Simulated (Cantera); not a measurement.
Input: 1 mol HF, 0.11 mol SO₂, 0.91 mol O₂, held at 702 °C.

Method: chemical equilibrium by Gibbs-energy minimisation in Cantera with the NASA 1993 tables (ideal gas, pure condensed phases). Candidate condensed phases: H₂O, H₂SO₄, S; 43 gas species. The ideal-gas law is rough above about 30 bar. Rates play no part.

x: gas mole fraction; nothing condenses.

```tsv
P (Pa)	x HF	x O₂	x SO₂	x SO₃	x SO₂F₂	x H₂O	x HSO₃F
10	0.495	0.450	0.0536	0.000878	1.86e-6	1.88e-6	1.90e-10
65	0.496	0.450	0.0523	0.00218	7.51e-6	7.52e-6	3.07e-9
420	0.496	0.449	0.0493	0.00523	2.96e-5	2.96e-5	4.76e-8
2700	0.498	0.447	…	…	…	…	…
17000	0.500	0.445	0.0327	0.0220	0.000389	0.000389	8.14e-6
110000	0.502	0.441	…	…	…	…	…
720000	0.501	0.440	0.00969	0.0421	0.00351	0.00350	0.000662
4700000	0.492	0.442	0.00361	0.0402	0.00866	0.00857	0.00406
30000000	0.472	0.451	0.000865	0.0246	0.0167	0.0160	0.0152
```

Task: What belongs in the gaps?

Result: 
- 2700, x SO₂: 0.0431
- 2700, x SO₃: 0.0116
- 2700, x SO₂F₂: 0.000112
- 2700, x H₂O: 0.000112
- 2700, x HSO₃F: 6.78e-7
- 110000, x SO₂: 0.0201
- 110000, x SO₃: 0.0341
- 110000, x SO₂F₂: 0.00124
- 110000, x H₂O: 0.00124
- 110000, x HSO₃F: 8.22e-5
